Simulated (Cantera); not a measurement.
An isothermal, constant-pressure homogeneous reactor starts with CH₄ : CO₂ : H₂ : N₂ = 1 : 1.1 : 0.27 : 0.05 (molar parts), at 1450 K and 1200 Torr.

Cantera simulation using GRI-Mech 3.0 (53 species, 325 reactions); the numbers are that mechanism's predictions, not measurements.

Q: Predict: x(CH₄) at 20.0 s; x(CO₂) at 20.0 s; x(H₂) at 20.0 s; x(CH₂O) at 20.0 s; x(HCO) at 20.0 s; x(C₂H₆) at 20.0 s.

A: 
- x(CH₄) at 20.0 s = 0.0808 (gas-phase equilibrium 7.30e-5)
- x(CO₂) at 20.0 s = 0.0769 (gas-phase equilibrium 0.00645)
- x(H₂) at 20.0 s = 0.281 (gas-phase equilibrium 0.497)
- x(CH₂O) at 20.0 s = 2.52e-7 (gas-phase equilibrium 1.66e-7)
- x(HCO) at 20.0 s = 4.26e-9 (gas-phase equilibrium 7.89e-9)
- x(C₂H₆) at 20.0 s = 6.16e-5 (gas-phase equilibrium 2.96e-11)
